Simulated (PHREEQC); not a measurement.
0.012 mol of Quartz (SiO2) reacts with 1 kg of water at 40 °C by the database's rate law, with 42 m² per mol, salt factor 1. Oxygen is held at 0.21 atm. CO2 is held at log p = -0.5 (atm). No other solid was allowed to form.

Base run: PHREEQC, ion-association model, phreeqc.dat. Each further column changes one thing. The table gives dissolved Si (mol/kgw).

```json
[
 {"time (s)": "5000", "base": "2.91e-10", "surface area ten times larger": "2.91e-9", "temperature from 40 to 55 °C": "1.41e-9"},
 {"time (s)": "12600", "base": "7.34e-10", "surface area ten times larger": "7.34e-9", "temperature from 40 to 55 °C": "3.56e-9"},
 {"time (s)": "19900", "base": "1.16e-9", "surface area ten times larger": "1.16e-8", "temperature from 40 to 55 °C": "5.63e-9"},
 {"time (s)": "31500", "base": "1.84e-9", "surface area ten times larger": "1.84e-8", "temperature from 40 to 55 °C": "8.91e-9"},
 {"time (s)": "79200", "base": "4.62e-9", "surface area ten times larger": "4.61e-8", "temperature from 40 to 55 °C": "2.24e-8"},
 {"time (s)": "199000", "base": "1.16e-8", "surface area ten times larger": "1.16e-7", "temperature from 40 to 55 °C": "5.63e-8"},
 {"time (s)": "315000", "base": "1.84e-8", "surface area ten times larger": "1.83e-7", "temperature from 40 to 55 °C": "8.91e-8"},
 {"time (s)": "500000", "base": "2.91e-8", "surface area ten times larger": "2.91e-7", "temperature from 40 to 55 °C": "1.41e-7"},
 {"time (s)": "1260000", "base": "7.34e-8", "surface area ten times larger": "7.32e-7", "temperature from 40 to 55 °C": "3.56e-7"},
 {"time (s)": "3150000", "base": "1.83e-7", "surface area ten times larger": "1.83e-6", "temperature from 40 to 55 °C": "8.89e-7"},
 {"time (s)": "5000000", "base": "2.91e-7", "surface area ten times larger": "2.89e-6", "temperature from 40 to 55 °C": "1.41e-6"}
]
```

Constants without temperature data keep their 25 °C values here.
